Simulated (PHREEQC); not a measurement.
Part of a PHREEQC output (ion-association model, phreeqc.dat) (species under 1e-09 mol/kgw left out):

```
Initial solution 1.

-----------------------------Solution composition------------------------------

	Elements           Molality       Moles

	B                 5.240e-05   5.240e-05
	Cu(2)             2.100e-04   2.100e-04
	F                 9.600e-06   9.600e-06
	N(5)              4.200e-04   4.200e-04

----------------------------Description of solution----------------------------

                                       pH  =   5.004      Charge balance
                                       pe  =   4.000
    Specific Conductance (µS/cm,  56°C)  = 99
                        Density (g/cm³)  =   0.98523
                               Volume (L)  =   1.01503
                        Activity of water  =   1.000
                 Ionic strength (mol/kgw)  =   6.388e-04
                       Mass of water (kg)  =   1.000e+00
                 Total alkalinity (eq/kg)  =  -9.600e-06
                       Temperature (°C)  =  56.00
                  Electrical balance (eq)  =   1.071e-13
 Percent error, 100*(Cat-|An|)/(Cat+|An|)  =   0.00
                               Iterations  =   8
                                  Total H  = 1.110126e+02
                                  Total O  = 5.550763e+01

----------------------------Distribution of species----------------------------

                                               Log       Log       Log    mole V
   Species          Molality    Activity  Molality  Activity     Gamma  cm³/mol

   H+              1.021e-05   9.911e-06    -4.991    -5.004    -0.013      0.00
   OH-             8.057e-09   7.814e-09    -8.094    -8.107    -0.013     -3.88
   H2O             5.551e+01   1.000e+00     1.744    -0.000     0.000     18.29
B             5.240e-05
   H3BO3           5.239e-05   5.240e-05    -4.281    -4.281     0.000     40.92
   H2BO3-          5.236e-09   5.079e-09    -8.281    -8.294    -0.013     (0)
Cu(2)         2.100e-04
   Cu+2            2.092e-04   1.855e-04    -3.680    -3.732    -0.052    -27.34
   Cu2(OH)2+2      2.814e-07   2.491e-07    -6.551    -6.604    -0.053     (0)
   CuOH+           1.930e-07   1.872e-07    -6.714    -6.728    -0.013     (0)
   CuF+            4.069e-08   3.946e-08    -7.391    -7.404    -0.013     (0)
   Cu(OH)2         3.945e-08   3.946e-08    -7.404    -7.404     0.000     (0)
F             9.600e-06
   F-              9.317e-06   9.036e-06    -5.031    -5.044    -0.013     -1.68
   HF              2.424e-07   2.424e-07    -6.615    -6.615     0.000     13.47
   CuF+            4.069e-08   3.946e-08    -7.391    -7.404    -0.013     (0)
N(5)          4.200e-04
   NO3-            4.200e-04   4.073e-04    -3.377    -3.390    -0.013     31.41

------------------------------Saturation indices-------------------------------

  Phase               SI** log IAP   log K(329 K,   1 atm)

  H2(g)           -18.14    -21.28   -3.14  H2
  H2O(g)           -0.79     -0.00    0.79  H2O
  O2(g)           -37.71    -40.76   -3.05  O2

**For a gas, SI = log10(fugacity). Fugacity = pressure * phi / 1 atm.
  For ideal gases, phi = 1.
```

Task: What share of the F does its main species hold, and what mean charge does dissolved F carry?

Result: F- holds 97 % of the F; over all its species the charge per F is -0.97.

No solid was allowed to form. Constants without temperature data keep their 25 °C values here. Real BF4- forms and hydrolyses slowly; the run takes it at equilibrium. Rows of some solids may be left out of the saturation table. The pe isn't typed and stays at its default of 4, so the indices of metals, sulfur and redox gases mean little. Solids whose constants lack an enthalpy keep their 25 °C log K in the table.
